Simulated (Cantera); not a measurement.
A freely propagating, adiabatic, planar premixed flame of 12.8 % CH₄, 18.3 % O₂, 68.8 % N₂, equivalence ratio 1.4, unburnt at 350 K and 15000 Pa; multicomponent+Soret transport, grid criteria slope 0.08 and curve 0.16, no radiation.

Model: GRI-Mech 3.0 (53 species, 325 reactions), integrated in Cantera. Burning velocities carry a grid error of a few per cent, more on coarse grids.

Problem. Predict: laminar burning velocity; thermal thickness; peak x(OH); peak x(HCO); peak x(H₂O₂); peak x(CH₂CO).

Solution. 
| Property | Value |
|---|---|
| laminar burning velocity | 42.4 cm/s |
| thermal thickness | 2.95 mm |
| peak x(OH) | 0.00245 |
| peak x(HCO) | 3.83e-5 |
| peak x(H₂O₂) | 4.97e-6 |
| peak x(CH₂CO) | 0.000205 |
